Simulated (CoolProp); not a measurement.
R1234yf at 293.15 K and 2.45 MPa flows at 4.2 m/s in a round tube of 20 mm bore and 1.5 µm roughness, fully developed (64/Re and Nu = 3.66 if laminar; Colebrook and Gnielinski if turbulent). Each further row changes one setting.

Computed with CoolProp (reference Helmholtz-energy equation of state, Lemmon 2022).

| case | Reynolds number | Darcy friction factor | pressure drop (Pa/m) | heat-transfer coefficient (W/(m² K)) | mass flow (kg/h) |
|---|---|---|---|---|---|
| as stated | 582000 | 0.0139 | [?] | 6720 | 5330 |
| velocity 8.4 m/s | 1160000 | [?] | [?] | 12700 | 10700 |
| diameter 40 mm | 1160000 | 0.0122 | 3020 | [?] | 21300 |

Task: Some entries are withheld; supply them.

Result: 
- as stated, pressure drop (Pa/m): 6860
- velocity 8.4 m/s, Darcy friction factor: 0.0129
- velocity 8.4 m/s, pressure drop (Pa/m): 25500
- diameter 40 mm, heat-transfer coefficient (W/(m² K)): 6060

Viscosity comes from a separate model (Bell 2016), an estimate that may be off by 10 % or more. Thermal conductivity comes from a separate model (Perkins 2011).
